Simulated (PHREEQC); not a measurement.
## Sulfide liquor: speciation

Make-up at 25 °C: 0.0094 mol NaHS, 0.026 mol HCl and 0.015 mol ZnCl2 per kg of water. Closed to the air; pH follows from the charge balance.

Equilibrium calculation in PHREEQC: ion-association model, phreeqc.dat.

**Question.** Give the saturation index SI = log(IAP/K) of Halite (NaCl), Sphalerite (ZnS), before anything precipitates. Which could form?

**Answer.** Halite -5.05; Sphalerite +3.45. Supersaturated: Sphalerite. (pH 1.73.)
